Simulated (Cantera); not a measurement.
Charge: 1 mol C₆H₆, 0.13 mol H₂O, 9.3 mol H₂, equilibrated at 33.0 Pa.

Cantera equilibrium calculation (NASA polynomials, part measured and part estimated; ideal gas, pure solids and liquids). Candidate condensed phases: C, C₆H₆, C₇H₈, C₈H₁₈, H₂O; 110 gas species. Equilibrium is a limit: real reactors are often held back by kinetics, nucleation or transport. All values below are at 900 K.

Base state: H₂ 0.990, CO 0.0103, CH₄ 0.000101 (mole fractions); condensed: C(graphite).

Task: What changes in the equilibrium state with this change: C₆H₆ replaced by acetone?

Result: 
```csv
species,before,after
H₂,0.990,0.917
CO,0.0103,0.0833
CH₄,0.000101,8.65e-5
H₂O,8.20e-6,6.11e-5
CO₂,1.97e-7,1.28e-5
"C(graphite), mol",5.87,1.87
```
The feed counts by its element totals alone.
